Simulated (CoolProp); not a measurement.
A simple Rankine cycle with 1-butene: condensing at 301.15 K, boiler at 2.27 MPa, turbine inlet 524 K, turbine efficiency 0.65, pump efficiency 0.7, no recuperator. Each further row changes one setting.

Values from CoolProp's reference Helmholtz-energy equation of state, Lemmon 2005. It is a short technical equation, of lower accuracy than the large ones.

| case | thermal efficiency (%) | net work (kJ/kg) | heat in (kJ/kg) | turbine exit temperature (K) | volume ratio over the turbine |
|---|---|---|---|---|---|
| as stated | 10.5 | 82.0 | 778 | 476.5 | 6.90 |
| condensing temperature 293.15 K | 11.6 | 92.3 | 796 | 471.4 | 8.74 |
| boiler pressure 1.59 MPa | 8.9 | 69.7 | 788 | 486.4 | 4.78 |
| turbine efficiency 0.55 | 8.8 | 68.7 | 778 | 482.5 | 6.99 |
